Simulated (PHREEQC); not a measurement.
Predominance of Cd at 25 °C: total Cd 0.0003 mol/kgw, in an inert sodium salt; pH is set by adding NaOH or an inert acid, and the ionic strength runs from 0.012 to 0.44 mol/kgw over the map. No CO2 enters from the air. The second axis is log10 of total C(4) in mol/kgw; Cd is present as Cd, under 0.21 atm of O2. The run lets Cd(OH)2, Otavite precipitate or redissolve, and no other solid.  Each point names the form that holds most of the Cd.

All values are PHREEQC results (ion-association model, wateq4f.dat), not measurements.

```
log total C(4) | pH from 1 to 9 in steps of 0.5
    -1 | a a a a a a a a b b b b b b b b b
 -1.42 | a a a a a a a a a b b b b b b b b
 -1.83 | a a a a a a a a a b b b b b b b b
 -2.25 | a a a a a a a a a a b b b b b b b
 -2.67 | a a a a a a a a a a b b b b b b b
 -3.08 | a a a a a a a a a a b b b b b b b
  -3.5 | a a a a a a a a a a a b b b b b b
 -3.92 | a a a a a a a a a a a a a a a a b
 -4.33 | a a a a a a a a a a a a a a a a c
 -4.75 | a a a a a a a a a a a a a a a a c
 -5.17 | a a a a a a a a a a a a a a a a c
 -5.58 | a a a a a a a a a a a a a a a a c
    -6 | a a a a a a a a a a a a a a a a c
```

Key: a = Cd+2, b = Otavite (solid), c = Cd(OH)2 (solid).

Phases and species missing from the database can't appear, and slow reactions may keep a real system off this map.
